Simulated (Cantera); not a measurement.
A perfectly stirred reactor is fed with 5.73 % C2H4, 19.8 % O2, 74.5 % N2, at 11.0 bar; it is adiabatic with a 575 K inlet, and is followed from long to short residence time, starting on the burning branch (τ in s: 0.038, 0.019, 0.0093, 0.0046, 0.0023, 0.0011, 0.00055, 0.00027, 0.00013, 6.6e-05, 3.2e-05, 1.6e-05).

Computed with Cantera and GRI-Mech 3.0 (53 species, 325 reactions). GRI-Mech 3.0 was tuned for natural gas; its chemistry of ethylene as a main component is partial and can be far from experiment.

x: mole fraction; the columns are a selection and need not sum to one.

```tsv
τ (s)	T (K)	x C2H4	x O2	x H2	x C2H2	x O	x CH2	x NO2
0.038	2458	3.05e-7	0.0250	0.00104	3.76e-7	0.000569	1.48e-8	6.29e-6
0.019	2458	6.01e-7	0.0254	0.00105	7.32e-7	0.000583	2.94e-8	5.53e-6
0.0093	2459	1.20e-6	0.0260	0.00108	1.43e-6	0.000605	5.94e-8	4.52e-6
0.0046	2458	2.35e-6	0.0267	0.00112	2.72e-6	0.000640	1.18e-7	3.46e-6
0.0023	2454	4.50e-6	0.0274	?	4.96e-6	0.000695	2.31e-7	2.54e-6
0.0011	2444	8.76e-6	0.0283	?	8.94e-6	0.000796	4.62e-7	1.81e-6
0.00055	2427	1.58e-5	0.0295	?	1.45e-5	0.000963	8.62e-7	1.35e-6
0.00027	2399	2.79e-5	0.0310	?	2.22e-5	0.00125	1.58e-6	1.02e-6
0.00013	2358	4.84e-5	0.0332	?	3.26e-5	0.00170	2.81e-6	7.41e-7
6.6e-5	2308	8.01e-5	0.0357	?	4.60e-5	0.00226	4.64e-6	5.30e-7
3.2e-5	2241	0.000141	0.0393	?	6.78e-5	0.00299	7.74e-6	3.56e-7
1.6e-5	2162	0.000257	0.0438	?	0.000104	0.00365	1.26e-5	2.35e-7
```

Task: Fill in the missing entries.

Result: 
- 0.0023, x H2: 0.00121
- 0.0011, x H2: 0.00138
- 0.00055, x H2: 0.00165
- 0.00027, x H2: 0.00209
- 0.00013, x H2: 0.00274
- 6.6e-5, x H2: 0.00349
- 3.2e-5, x H2: 0.00443
- 1.6e-5, x H2: 0.00540
